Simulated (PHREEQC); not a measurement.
Part of a PHREEQC output (ion-association model, phreeqc.dat) (species under 1e-09 mol/kgw left out):

```
Initial solution 1.

-----------------------------Solution composition------------------------------

	Elements           Molality       Moles

	K                 2.400e-02   2.400e-02
	Na                1.200e-01   1.200e-01
	P                 1.320e-01   1.320e-01
	Si                1.000e-04   1.000e-04

----------------------------Description of solution----------------------------

                                       pH  =   5.802      Charge balance
                                       pe  =   4.000
    Specific Conductance (µS/cm,  25°C)  = 10034
                        Density (g/cm³)  =   1.00918
                               Volume (L)  =   1.00725
                        Activity of water  =   0.995
                 Ionic strength (mol/kgw)  =   1.540e-01
                       Mass of water (kg)  =   1.000e+00
                 Total alkalinity (eq/kg)  =   1.200e-02
                       Temperature (°C)  =  25.00
                  Electrical balance (eq)  =   8.412e-11
 Percent error, 100*(Cat-|An|)/(Cat+|An|)  =   0.00
                               Iterations  =  10
                                  Total H  = 1.112648e+02
                                  Total O  = 5.603462e+01

----------------------------Distribution of species----------------------------

                                               Log       Log       Log    mole V
   Species          Molality    Activity  Molality  Activity     Gamma  cm³/mol

   H+              1.954e-06   1.579e-06    -5.709    -5.802    -0.093      0.00
   OH-             8.765e-09   6.380e-09    -8.057    -8.195    -0.138     -3.60
   H2O             5.551e+01   9.953e-01     1.744    -0.002     0.000     18.07
K             2.400e-02
   K+              2.384e-02   1.745e-02    -1.623    -1.758    -0.136      9.30
   KHPO4-          1.604e-04   1.223e-04    -3.795    -3.913    -0.118     38.63
Na            1.200e-01
   Na+             1.192e-01   9.070e-02    -0.924    -1.042    -0.119     -1.00
   NaHPO4-         8.342e-04   6.357e-04    -3.079    -3.197    -0.118     44.57
P             1.320e-01
   H2PO4-          1.200e-01   9.141e-02    -0.921    -1.039    -0.118     33.72
   HPO4-2          1.103e-02   3.594e-03    -1.958    -2.444    -0.487      8.07
   NaHPO4-         8.342e-04   6.357e-04    -3.079    -3.197    -0.118     44.57
   KHPO4-          1.604e-04   1.223e-04    -3.795    -3.913    -0.118     38.63
   H3PO4           2.051e-05   2.125e-05    -4.688    -4.673     0.015     47.41
   PO4-3           1.584e-08   1.026e-09    -7.800    -8.989    -1.189    -20.33
Si            1.000e-04
   H4SiO4          9.999e-05   1.036e-04    -4.000    -3.985     0.015     52.08
   H3SiO4-         1.311e-08   9.674e-09    -7.882    -8.014    -0.132     28.31

------------------------------Saturation indices-------------------------------

  Phase               SI** log IAP   log K(298 K,   1 atm)

  Chalcedony       -0.43     -3.98   -3.55  SiO2
  H2(g)           -19.65    -22.75   -3.10  H2
  H2O(g)           -1.50     -0.00    1.50  H2O
  O2(g)           -43.99    -46.88   -2.89  O2
  Quartz           -0.00     -3.98   -3.98  SiO2
  SiO2(a)          -1.27     -3.98   -2.71  SiO2

**For a gas, SI = log10(fugacity). Fugacity = pressure * phi / 1 atm.
  For ideal gases, phi = 1.
```

Q: What share of the P does its main species hold, and what mean charge does dissolved P carry?

A: H2PO4- holds 91 % of the P; over all its species the charge per P is -1.08.

Precipitation was switched off in this run. Rows of some solids may be left out of the saturation table. The pe isn't typed and stays at its default of 4, so the indices of metals, sulfur and redox gases mean little.
